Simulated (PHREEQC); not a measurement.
Make-up at 25 °C: 0.18 mol SrCl2, 0.21 mol Na2SO4 and 0.00014 mol MgSO4 per kg of water. Closed to the air; pH follows from the charge balance.

All values are PHREEQC results (ion-association model, phreeqc.dat), not measurements.

```
Item                      Result
-----------------  -------------
ionic strength     0.810 mol/kgw
activity of water          0.982
density              1.046 g/cm³
```

```
species  molality  activity   log γ
-------  --------  --------  ------
Na+         0.384     0.277  -0.142
Cl-         0.360     0.223  -0.208
Sr+2        0.108    0.0259  -0.621
SO4-2       0.102    0.0172  -0.773
SrSO4      0.0720    0.0868   0.081
NaSO4-     0.0359    0.0239  -0.177
Mg+2      7.10e-5   2.06e-5  -0.537
MgSO4     6.90e-5   8.32e-5   0.081
```

No solid was allowed to form. The solution is supersaturated, for example in Celestite, so a real one may precipitate; this is no full list. Ionic strength above about 0.7 mol/kgw puts this run outside the model's range.
